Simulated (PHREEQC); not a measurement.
PHREEQC input (Pitzer model, pitzer.dat):

```
SOLUTION 1
  temp 25
  units mol/kgw
  pH 7 charge
  C(4) 1.86
  Na 5.02
  Cl 1.353
  K 0.053
END
```

Output (species under 1e-12 mol/kgw left out):

```
Initial solution 1.

-----------------------------Solution composition------------------------------

	Elements           Molality       Moles

	C(4)              1.860e+00   1.860e+00
	Cl                1.353e+00   1.353e+00
	K                 5.300e-02   5.300e-02
	Na                5.020e+00   5.020e+00

----------------------------Description of solution----------------------------

                                       pH  =  11.784      Charge balance
                                       pe  =   4.000
    Specific Conductance (µS/cm,  25°C)  = 130963
                        Density (g/cm³)  =   1.20827
                               Volume (L)  =   1.05705
                        Activity of water  =   0.879
                 Ionic strength (mol/kgw)  =   6.926e+00
                       Mass of water (kg)  =   1.000e+00
                 Total alkalinity (eq/kg)  =   3.720e+00
                       Total CO2 (mol/kg)  =   1.860e+00
                       Temperature (°C)  =  25.00
                  Electrical balance (eq)  =  -1.989e-13
 Percent error, 100*(Cat-|An|)/(Cat+|An|)  =  -0.00
                               Iterations  =  19
                         Gamma iterations  =   5
                      Osmotic coefficient  =   0.86635
                         Density of water  =   0.99704
                                  Total H  = 1.110263e+02
                                  Total O  = 6.109314e+01

----------------------------Distribution of species----------------------------

                                                    MacInnes  MacInnes
                                MacInnes       Log       Log       Log    mole V
   Species          Molality    Activity  Molality  Activity     Gamma  cm³/mol

   OH-             6.920e-03   5.413e-03    -2.160    -2.267    -0.107      5.90
   H+              2.582e-12   1.643e-12   -11.588   -11.784    -0.196      0.00
   H2O             5.551e+01   8.786e-01     1.744    -0.056     0.000     18.07
C(4)          1.860e+00
   CO3-2           1.853e+00   4.238e-02     0.268    -1.373    -1.641      9.96
   HCO3-           6.920e-03   1.521e-03    -2.160    -2.818    -0.658     38.65
   CO2             2.680e-09   6.242e-09    -8.572    -8.205     0.367     34.43
Cl            1.353e+00
   Cl-             1.353e+00   8.579e-01     0.131    -0.067    -0.198     20.23
K             5.300e-02
   K+              5.300e-02   3.771e-02    -1.276    -1.424    -0.148     12.53
Na            5.020e+00
   Na+             5.020e+00   3.036e+00     0.701     0.482    -0.218      1.45

------------------------------Saturation indices-------------------------------

  Phase               SI** log IAP   log K(298 K,   1 atm)

  CO2(g)           -6.74     -8.20   -1.47  CO2
  H2O(g)           -1.56     -0.06    1.50  H2O
  Halite           -1.17      0.42    1.58  NaCl
  Kalicinite       -4.64    -14.58   -9.94  KHCO3
  Nahcolite        -1.93    -12.67  -10.74  NaHCO3
  Natron           -0.15     -0.97   -0.82  Na2CO3:10H2O
  Sylvite          -2.39     -1.49    0.90  KCl
  Trona            -1.81    -13.20  -11.38  Na3H(CO3)2:2H2O

**For a gas, SI = log10(fugacity). Fugacity = pressure * phi / 1 atm.
  For ideal gases, phi = 1.
```

No solid was allowed to form. In brines, pH and single-ion activities rest on the MacInnes convention. Rows of some solids may be left out of the saturation table. The pe isn't typed and stays at its default of 4, so the indices of metals, sulfur and redox gases mean little.
